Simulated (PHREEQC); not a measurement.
Part of a PHREEQC output (ion-association model, wateq4f.dat) (species under 1e-09 mol/kgw left out):

```
Initial solution 1.

-----------------------------Solution composition------------------------------

	Elements           Molality       Moles

	Cl                6.300e-01   6.300e-01
	Cu(2)             5.200e-02   5.200e-02
	Fe(3)             2.100e-01   2.100e-01
	N(5)              1.040e-01   1.040e-01

----------------------------Description of solution----------------------------

                                       pH  =   1.726      Charge balance
                                       pe  =   4.000
                        Activity of water  =   0.986
                 Ionic strength (mol/kgw)  =   8.068e-01
                       Mass of water (kg)  =   1.000e+00
                 Total alkalinity (eq/kg)  =  -4.200e-01
                       Temperature (°C)  =  57.00
                  Electrical balance (eq)  =  -5.197e-11
 Percent error, 100*(Cat-|An|)/(Cat+|An|)  =  -0.00
                               Iterations  =  13
                                  Total H  = 1.110633e+02
                                  Total O  = 5.584365e+01

----------------------------Distribution of species----------------------------

                                               Log       Log       Log    mole V
   Species          Molality    Activity  Molality  Activity     Gamma  cm³/mol

   H+              2.543e-02   1.878e-02    -1.595    -1.726    -0.132      0.00
   H2O             5.551e+01   9.863e-01     1.744    -0.006     0.000     18.30
Cl            6.300e-01
   Cl-             4.215e-01   2.507e-01    -0.375    -0.601    -0.226     (0)
   FeCl+2          1.497e-01   2.486e-02    -0.825    -1.605    -0.780     (0)
   CuCl+           2.401e-02   1.442e-02    -1.620    -1.841    -0.221     (0)
   FeCl2+          1.487e-02   1.114e-02    -1.828    -1.953    -0.125     (0)
   CuCl2           2.203e-03   2.653e-03    -2.657    -2.576     0.081     (0)
   FeCl3           2.319e-04   2.792e-04    -3.635    -3.554     0.081     (0)
   CuCl3-          6.559e-06   3.938e-06    -5.183    -5.405    -0.221     (0)
   CuCl4-2         5.817e-08   9.662e-09    -7.235    -8.015    -0.780     (0)
Cu(2)         5.200e-02
   Cu+2            2.578e-02   5.190e-03    -1.589    -2.285    -0.696     (0)
   CuCl+           2.401e-02   1.442e-02    -1.620    -1.841    -0.221     (0)
   CuCl2           2.203e-03   2.653e-03    -2.657    -2.576     0.081     (0)
   CuCl3-          6.559e-06   3.938e-06    -5.183    -5.405    -0.221     (0)
   CuCl4-2         5.817e-08   9.662e-09    -7.235    -8.015    -0.780     (0)
   CuOH+           4.539e-09   2.726e-09    -8.343    -8.565    -0.221     (0)
Fe(3)         2.100e-01
   FeCl+2          1.497e-01   2.486e-02    -0.825    -1.605    -0.780     (0)
   Fe+3            2.013e-02   1.314e-03    -1.696    -2.882    -1.185     (0)
   FeCl2+          1.487e-02   1.114e-02    -1.828    -1.953    -0.125     (0)
   FeOH+2          1.470e-02   2.441e-03    -1.833    -2.612    -0.780     (0)
   Fe2(OH)2+4      4.928e-03   4.859e-05    -2.307    -4.313    -2.006     (0)
   FeCl3           2.319e-04   2.792e-04    -3.635    -3.554     0.081     (0)
   Fe(OH)2+        1.949e-04   1.270e-04    -3.710    -3.896    -0.186     (0)
   Fe3(OH)4+5      1.222e-04   8.963e-08    -3.913    -7.048    -3.135     (0)
   Fe(OH)3         2.515e-09   3.029e-09    -8.599    -8.519     0.081     (0)
N(5)          1.040e-01
   NO3-            1.040e-01   5.762e-02    -0.983    -1.239    -0.256     (0)

------------------------------Saturation indices-------------------------------

  Phase               SI** log IAP   log K(330 K,   1 atm)

  Atacamite        -6.02     -0.01    6.01  Cu2(OH)3Cl
  Cu(OH)2          -6.40      1.16    7.56  Cu(OH)2
  Cu2(OH)3NO3      -8.66     -0.65    8.01  Cu2(OH)3NO3
  Fe(OH)2.7Cl.3     4.62      1.58   -3.04  Fe(OH)2.7Cl0.3
  Fe(OH)3(a)       -2.61      2.28    4.89  Fe(OH)3
  Goethite          4.31      2.29   -2.03  FeOOH
  H2(g)           -11.45    -14.73   -3.27  H2
  H2O(g)           -0.77     -0.01    0.76  H2O
  Hematite         10.78      4.58   -6.20  Fe2O3
  Maghemite        -1.81      4.58    6.39  Fe2O3
  Melanothallite   -6.34     -3.49    2.85  CuCl2
  O2(g)           -50.56    -53.61   -3.06  O2
  Tenorite         -5.38      1.16    6.54  CuO

**For a gas, SI = log10(fugacity). Fugacity = pressure * phi / 1 atm.
  For ideal gases, phi = 1.
```

**Question.** What share of the Cu does its main species hold, and what mean charge does dissolved Cu carry?

**Answer.** Cu+2 holds 50 % of the Cu; over all its species the charge per Cu is 1.45.

Precipitation was switched off in this run. The solution is supersaturated, for example in Hematite (slow to form), Goethite (slow to form), so a real one may precipitate; this is no full list. The ionic strength is past about 0.7 mol/kgw, beyond the range of this activity model, so the values are rough. Complexes and solids missing from the database can't appear. Constants without temperature data keep their 25 °C values here. Rows of some solids may be left out of the saturation table. The pe isn't typed and stays at its default of 4, so the indices of metals, sulfur and redox gases mean little. Solids whose constants lack an enthalpy keep their 25 °C log K in the table.
